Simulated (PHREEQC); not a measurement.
Dissolve 0.017 mol/kgw HF, 0.1 mol/kgw (CH3)4NF and 0.057 mol/kgw H3PO4 at 42 °C. Closed to the air; pH follows from the charge balance.

Computed with PHREEQC (ion-association model, wateq4f.dat).

No solid was allowed to form.

What pH, ionic strength does the model give?

pH 3.08; ionic strength 0.101 mol/kgw.

In which forms is F present?

HF 44 %, F- 35 %, HF2- 15 %, H2F2 6.3 % of the F.

(CH3)4N+ isn't in the database: it is added as a free cation with an ion size of 4 Å. wateq4f.dat counts part of the HF as a dimer, H2F2, which phreeqc.dat doesn't know; its constant is uncertain. H3PO4, which wateq4f.dat lacks, is added to it with the constant of phreeqc.dat. Constants without temperature data keep their 25 °C values here.
